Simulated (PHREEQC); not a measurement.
PHREEQC input (ion-association model, phreeqc.dat):

```
SOLUTION 1
  temp 20
  units mol/kgw
  pH 7 charge
  S(-2) 0.049
  Cl 0.0025
  Na 0.0025
END
```

Output:

```
Initial solution 1.

-----------------------------Solution composition------------------------------

	Elements           Molality       Moles

	Cl                2.500e-03   2.500e-03
	Na                2.500e-03   2.500e-03
	S(-2)             4.900e-02   4.900e-02

----------------------------Description of solution----------------------------

                                       pH  =   4.159      Charge balance
                                       pe  =   4.000
    Specific Conductance (µS/cm,  20°C)  = 295
                        Density (g/cm³)  =   0.99816
                               Volume (L)  =   1.00366
                        Activity of water  =   0.999
                 Ionic strength (mol/kgw)  =   2.573e-03
                       Mass of water (kg)  =   1.000e+00
                 Total alkalinity (eq/kg)  =  -1.629e-16
                       Temperature (°C)  =  20.00
                  Electrical balance (eq)  =   1.603e-16
 Percent error, 100*(Cat-|An|)/(Cat+|An|)  =   0.00
                               Iterations  =   9
                                  Total H  = 1.111104e+02
                                  Total O  = 5.550622e+01

----------------------------Distribution of species----------------------------

                                               Log       Log       Log    mole V
   Species          Molality    Activity  Molality  Activity     Gamma  cm³/mol

   H+              7.298e-05   6.932e-05    -4.137    -4.159    -0.022      0.00
   OH-             1.043e-10   9.866e-11    -9.982   -10.006    -0.024     -4.31
   H2O             5.551e+01   9.991e-01     1.744    -0.000     0.000     18.05
Cl            2.500e-03
   Cl-             2.500e-03   2.365e-03    -2.602    -2.626    -0.024     17.92
H(0)          7.154e-20
   H2              3.577e-20   3.579e-20   -19.446   -19.446     0.000     28.61
Na            2.500e-03
   Na+             2.500e-03   2.367e-03    -2.602    -2.626    -0.024     -1.73
   NaOH            2.333e-23   2.335e-23   -22.632   -22.632     0.000     (0)
O(0)          0.000e+00
   O2              0.000e+00   0.000e+00   -55.130   -55.129     0.000     29.98
S(-2)         4.900e-02
   H2S             4.893e-02   4.896e-02    -1.310    -1.310     0.000     37.14
   HS-             7.298e-05   6.902e-05    -4.137    -4.161    -0.024     20.37
   S-2             1.056e-13   8.488e-14   -12.976   -13.071    -0.095     (0)

------------------------------Saturation indices-------------------------------

  Phase               SI** log IAP   log K(293 K,   1 atm)

  H2(g)           -16.36    -19.45   -3.09  H2
  H2O(g)           -1.63     -0.00    1.63  H2O
  H2S(g)           -0.32     -8.32   -8.00  H2S
  Halite           -6.82     -5.25    1.57  NaCl
  O2(g)           -52.28    -55.13   -2.85  O2
  Sulfur           10.01     15.01    5.00  S

**For a gas, SI = log10(fugacity). Fugacity = pressure * phi / 1 atm.
  For ideal gases, phi = 1.
```

No solid was allowed to form. Rows of some solids may be left out of the saturation table. The pe isn't typed and stays at its default of 4, so the indices of metals, sulfur and redox gases mean little.
